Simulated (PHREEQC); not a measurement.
PHREEQC input (ion-association model, wateq4f.dat):

```
SOLUTION 1
  temp 25
  units mol/kgw
  pH 7 charge
  F 0.48
  N(-3) 0.48
  C(4) 1 CO2(g) -1
END
```

Output (species under 1e-10 mol/kgw left out):

```
Initial solution 1.

-----------------------------Solution composition------------------------------

	Elements           Molality       Moles

	C(4)              4.610e-03   4.610e-03  Equilibrium with CO2(g)
	F                 4.800e-01   4.800e-01
	N(-3)             4.800e-01   4.800e-01

----------------------------Description of solution----------------------------

                                       pH  =   5.862      Charge balance
                                       pe  =   4.000
                        Activity of water  =   0.984
                 Ionic strength (mol/kgw)  =   4.799e-01
                       Mass of water (kg)  =   1.000e+00
                 Total alkalinity (eq/kg)  =   3.994e-12
                       Total CO2 (mol/kg)  =   4.610e-03
                       Temperature (°C)  =  25.00
                  Electrical balance (eq)  =  -2.769e-11
 Percent error, 100*(Cat-|An|)/(Cat+|An|)  =  -0.00
                               Iterations  =   9
                                  Total H  = 1.129356e+02
                                  Total O  = 5.551700e+01

----------------------------Distribution of species----------------------------

                                               Log       Log       Log    mole V
   Species          Molality    Activity  Molality  Activity     Gamma  cm³/mol

   H+              1.794e-06   1.374e-06    -5.746    -5.862    -0.116      0.00
   OH-             1.127e-08   7.167e-09    -7.948    -8.145    -0.197     (0)
   H2O             5.551e+01   9.836e-01     1.744    -0.007     0.000     18.07
C(4)          4.610e-03
   CO2             3.048e-03   3.405e-03    -2.516    -2.468     0.048     (0)
   HCO3-           1.562e-03   1.084e-03    -2.806    -2.965    -0.159     (0)
   CO3-2           1.593e-07   3.701e-08    -6.798    -7.432    -0.634     (0)
F             4.800e-01
   F-              4.771e-01   3.034e-01    -0.321    -0.518    -0.197     (0)
   HF2-            1.144e-03   7.276e-04    -2.941    -3.138    -0.197     (0)
   HF              5.597e-04   6.251e-04    -3.252    -3.204     0.048     (0)
   H2F2            9.118e-07   1.018e-06    -6.040    -5.992     0.048     (0)
N(-3)         4.800e-01
   NH4+            4.799e-01   3.514e-01    -0.319    -0.454    -0.135     (0)
   NH3             1.458e-04   1.458e-04    -3.836    -3.836     0.000     (0)

------------------------------Saturation indices-------------------------------

  Phase               SI** log IAP   log K(298 K,   1 atm)

  CO2(g)           -1.00     -2.47   -1.47  CO2
  H2(g)           -19.72    -22.87   -3.15  H2
  H2O(g)           -1.52     -0.01    1.51  H2O
  NH3(g)           -5.61     -3.84    1.77  NH3
  O2(g)           -43.75    -46.65   -2.89  O2

**For a gas, SI = log10(fugacity). Fugacity = pressure * phi / 1 atm.
  For ideal gases, phi = 1.
```

No solid was allowed to form. Rows of some solids may be left out of the saturation table. The pe isn't typed and stays at its default of 4, so the indices of metals, sulfur and redox gases mean little.
